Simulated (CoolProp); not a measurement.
A simple Rankine cycle with diethyl ether: condensing at 290.15 K, boiler at 0.965 MPa, turbine inlet 406 K, turbine efficiency 0.7, pump efficiency 0.7, no recuperator. Each further row changes one setting.

Computed with CoolProp (reference Helmholtz-energy equation of state, Thol 2014).

```csv
case,thermal efficiency (%),net work (kJ/kg),heat in (kJ/kg),turbine exit temperature (K),volume ratio over the turbine
as stated,13.8,76.5,554,350.3,19.1
turbine inlet 426 K,13.7,82.1,599,371.5,18.6
condensing temperature 282.15 K,14.9,85.0,572,345.2,26.4
boiler pressure 0.675 MPa,12.4,70.1,565,359.6,12.8
turbine efficiency 0.6,11.8,65.3,554,356.4,19.4
```
